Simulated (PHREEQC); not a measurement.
0.014 mol of Quartz (SiO2) reacts with 1 kg of water at 40 °C by the database's rate law, with 1.9 m² per mol, salt factor 1. Oxygen is held at 0.21 atm. CO2 is held at log p = -3.4 (atm). Precipitation was switched off in this run.

All values are PHREEQC results (ion-association model, phreeqc.dat), not measurements.

```tsv
time (s)	pH	dissolved Si (mol/kgw)	SI of Quartz
1.25e7	5.66	3.84e-8	-3.65
2.50e7	5.66	7.69e-8	-3.34
3.75e7	5.66	1.15e-7	-3.17
5.00e7	5.66	1.54e-7	-3.04
6.25e7	5.66	1.92e-7	-2.95
7.50e7	5.66	2.31e-7	-2.87
8.75e7	5.66	2.69e-7	-2.80
1.00e8	5.66	3.07e-7	-2.74
1.12e8	5.66	3.46e-7	-2.69
1.25e8	5.66	3.84e-7	-2.65
1.38e8	5.66	4.22e-7	-2.60
1.50e8	5.66	4.61e-7	-2.57
1.62e8	5.66	4.99e-7	-2.53
1.75e8	5.66	5.37e-7	-2.50
1.88e8	5.66	5.76e-7	-2.47
2.00e8	5.66	6.14e-7	-2.44
```

Constants without temperature data keep their 25 °C values here.
